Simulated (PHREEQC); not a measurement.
Model water analysis in mmol/kgw, 25 °C, pH 6.41:

```json
[
 {"constituent": "Na", "mmol/kgw": "396"},
 {"constituent": "K", "mmol/kgw": "7.83"},
 {"constituent": "Ca", "mmol/kgw": "40.2"},
 {"constituent": "Mg", "mmol/kgw": "28.2"},
 {"constituent": "Cl", "mmol/kgw": "364"},
 {"constituent": "S(6)", "mmol/kgw": "81.1"},
 {"constituent": "Alkalinity (meq/kgw)", "mmol/kgw": "0.00133"},
 {"constituent": "Ba", "mmol/kgw": "0.02"}
]
```

Valence states are taken as typed.

Equilibrium calculation in PHREEQC: Pitzer model, pitzer.dat.

```csv
quantity,before,after
HCO3- (mol/kgw),2.22e-6,2.25e-6
CO2 (mol/kgw),1.11e-6,1.06e-6
HSO4- (mol/kgw),4.35e-7,5.00e-7
MgOH+ (mol/kgw),2.86e-8,4.33e-8
CO3-2 (mol/kgw),1.79e-9,2.00e-9
MgCO3 (mol/kgw),8.35e-10,9.70e-10
SI of Gypsum (CaSO4:2H2O),+0.33,+0.32
SI of Mirabilite (Na2SO4:10H2O),-2.07,-2.28
```

**Question.** Name the change that produced these shifts.
A) pH from 6.41 to 5.5 at the same alkalinity
B) Na from 396 to 1190 mmol/kgw
C) Na from 396 to 792 mmol/kgw
D) temperature from 25 to 30 °C at the same typed pH

**Answer.** D, temperature from 25 to 30 °C at the same typed pH

Precipitation was switched off in this run. Some of these states are supersaturated (in Barite, Gypsum, for instance).
